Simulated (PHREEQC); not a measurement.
Consider water at 20 °C with 3.8 mmol/kgw NH4HF2, 75 mmol/kgw (NH4)2SiF6 and 65 mmol/kgw HBF4. Closed to the air; pH follows from the charge balance.

Computed with PHREEQC (ion-association model, phreeqc.dat).

**Question.** Give the saturation index SI = log(IAP/K) of Quartz (SiO2), SiO2(a) (SiO2), before anything precipitates. Which could form?

**Answer.** Quartz -0.71; SiO2(a) -2.01. All of them are undersaturated. (pH 1.32.)

SiF6-2 is the database's only silicon fluoride. Real BF4- forms and hydrolyses slowly; the run takes it at equilibrium.
